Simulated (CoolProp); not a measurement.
A single-stage vapour-compression cycle with the fluid: evaporating at 225.15 K (dew point), condensing at 283.15 K (bubble point), superheat 2 K, subcooling 5 K, compressor efficiency 0.65, no pressure losses. The same conditions are run with several fluids, on thermodynamics alone (safety and materials aside).

Model: reference Helmholtz-energy equation of state of each fluid (isobutene: Lemmon 2005; ammonia: Gao 2020; R1234yf: Lemmon 2022; vinyl chloride: Thol 2022; dimethyl ether: Wu 2011; R227EA: Lemmon 2016), in CoolProp.

```csv
fluid,cooling COP,pressure ratio,discharge temperature (K),refrigerating effect (kJ/kg),volumetric capacity (kJ/m³)
isobutene,2.11,13.0,329.5,316,137
ammonia,1.96,13.4,498.6,1180,494
R1234yf,1.98,10.6,310.3,126,323
vinyl chloride,2.10,12.7,394.7,305,198
dimethyl ether,2.11,11.4,356.3,374,303
R227EA,1.90,13.7,295.9,89.1,166
```
